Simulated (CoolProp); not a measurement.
The fluid at 293.15 K and 0.431 MPa is throttled through a valve to 0.275 MPa with no heat exchange. The same conditions are run with several fluids, on thermodynamics alone (safety and materials aside).

The numbers come from the reference Helmholtz-energy equation of state of each fluid (cyclopropane: Polt 1992; R125: Lemmon 2005; CHF3 (R23): Penoncello 2003; R407C: Lemmon 2003; R115: Lemmon 2016) in CoolProp. The equations of Platzer and Polt are older, rougher fits. Blends and air are pseudo-pure fits.

Rank cyclopropane, R125, CHF3 (R23), R407C, R115 by temperature change (K), highest first.

CHF3 (R23) (-2.1), R125 (-2.4), R115 (-2.5), R407C (-3.6), cyclopropane (-4.3)

```csv
fluid,final density (kg/m³)
cyclopropane,5.08
R125,14.3
CHF3 (R23),8.14
R407C,10.4
R115,18.6
```
